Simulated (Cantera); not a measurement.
Charge: 1 mol Pb, 0.11 mol H2, 1.3 mol CO, 0.0035 mol NH3, held at 0.00133 bar.

Equilibrium computed with Cantera from the NASA thermochemical tables; the gas is ideal and each condensed phase is pure. Candidate condensed phases: C, C6H6, C7H8, C8H18, H2O, Pb, PbO, PbO2, Pb3O4; 139 gas species. Equilibrium is a limit: real reactors are often held back by kinetics, nucleation or transport.

Q: At 1098 K, list the 5 most abundant gas species with their mole fractions, and the condensed phases.

A: CO 0.837, Pb 0.0876, H2 0.0742, N2 0.00113, CO2 8.53e-5. Condensed: C(graphite) + Pb(l).
